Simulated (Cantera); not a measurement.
An adiabatic, constant-pressure homogeneous reactor starts with C₂H₄ : O₂ : N₂ = 1 : 1.76 : 6.64 (molar parts), equivalence ratio 1.7, at 1398 K and 11.0 bar. Integrator tolerance rtol = 1e-08.

Cantera simulation using GRI-Mech 3.0 (53 species, 325 reactions); the numbers are that mechanism's predictions, not measurements. GRI-Mech 3.0 was tuned for natural gas; its chemistry of ethylene as a main component is partial and can be far from experiment.

Question: What does this change do: constant volume in place of constant pressure?

Answer: 
| quantity | before | after |
|---|---|---|
| time of steepest temperature rise | 16.1 µs | 15.5 µs |
| temperature at 4.00 s | 2892 K | 3221 K |
| equilibrium temperature | 2892 K | 3221 K |
| x(C₂H₄) at 4.00 s | <1e-12 (gas-phase equilibrium <1e-12) | <1e-12 (gas-phase equilibrium <1e-12) |
| x(O₂) at 4.00 s | 0.000174 (gas-phase equilibrium 0.000174) | 0.000526 (gas-phase equilibrium 0.000526) |
| x(H₂O) at 4.00 s | 0.105 (gas-phase equilibrium 0.105) | 0.100 (gas-phase equilibrium 0.100) |
| x(NO) at 4.00 s | 0.00107 (gas-phase equilibrium 0.00107) | 0.00272 (gas-phase equilibrium 0.00272) |
| x(HCN) at 4.00 s | 5.37e-7 (gas-phase equilibrium 5.37e-7) | 1.47e-6 (gas-phase equilibrium 1.47e-6) |
| x(N₂O) at 4.00 s | 1.77e-7 (gas-phase equilibrium 1.77e-7) | 7.43e-7 (gas-phase equilibrium 7.43e-7) |
| x(CO₂) at 4.00 s | 0.0307 (gas-phase equilibrium 0.0307) | 0.0276 (gas-phase equilibrium 0.0276) |
Above 3000 K some thermodynamic fits are extrapolated.

Question: What does this change do: initial temperature 1398 to 1250 K?

Answer: 
```json
[
 {"quantity": "time of steepest temperature rise", "before": "16.1 µs", "after": "0.285 ms"},
 {"quantity": "temperature at 4.00 s", "before": "2892 K", "after": "2788 K"},
 {"quantity": "equilibrium temperature", "before": "2892 K", "after": "2788 K"},
 {"quantity": "x(C₂H₄) at 4.00 s", "before": "<1e-12 (gas-phase equilibrium <1e-12)", "after": "<1e-12 (gas-phase equilibrium <1e-12)"},
 {"quantity": "x(O₂) at 4.00 s", "before": "0.000174 (gas-phase equilibrium 0.000174)", "after": "8.00e-5 (gas-phase equilibrium 8.00e-5)"},
 {"quantity": "x(H₂O) at 4.00 s", "before": "0.105 (gas-phase equilibrium 0.105)", "after": "0.107 (gas-phase equilibrium 0.107)"},
 {"quantity": "x(NO) at 4.00 s", "before": "0.00107 (gas-phase equilibrium 0.00107)", "after": "0.000629 (gas-phase equilibrium 0.000629)"},
 {"quantity": "x(HCN) at 4.00 s", "before": "5.37e-7 (gas-phase equilibrium 5.37e-7)", "after": "5.39e-7 (gas-phase equilibrium 5.39e-7)"},
 {"quantity": "x(N₂O) at 4.00 s", "before": "1.77e-7 (gas-phase equilibrium 1.77e-7)", "after": "1.04e-7 (gas-phase equilibrium 1.04e-7)"},
 {"quantity": "x(CO₂) at 4.00 s", "before": "0.0307 (gas-phase equilibrium 0.0307)", "after": "0.0317 (gas-phase equilibrium 0.0317)"}
]
```

Question: What does this change do: initial temperature 1398 to 1323 K?

Answer: 
```
quantity                                                              before                                      after
---------------------------------  -----------------------------------------  -----------------------------------------
time of steepest temperature rise                                    16.1 µs                                    59.9 µs
temperature at 4.00 s                                                 2892 K                                     2841 K
equilibrium temperature                                               2892 K                                     2841 K
x(C₂H₄) at 4.00 s                      <1e-12 (gas-phase equilibrium <1e-12)      <1e-12 (gas-phase equilibrium <1e-12)
x(O₂) at 4.00 s                    0.000174 (gas-phase equilibrium 0.000174)  0.000119 (gas-phase equilibrium 0.000119)
x(H₂O) at 4.00 s                         0.105 (gas-phase equilibrium 0.105)        0.106 (gas-phase equilibrium 0.106)
x(NO) at 4.00 s                      0.00107 (gas-phase equilibrium 0.00107)  0.000825 (gas-phase equilibrium 0.000825)
x(HCN) at 4.00 s                     5.37e-7 (gas-phase equilibrium 5.37e-7)    5.38e-7 (gas-phase equilibrium 5.38e-7)
x(N₂O) at 4.00 s                     1.77e-7 (gas-phase equilibrium 1.77e-7)    1.36e-7 (gas-phase equilibrium 1.36e-7)
x(CO₂) at 4.00 s                       0.0307 (gas-phase equilibrium 0.0307)      0.0312 (gas-phase equilibrium 0.0312)
```
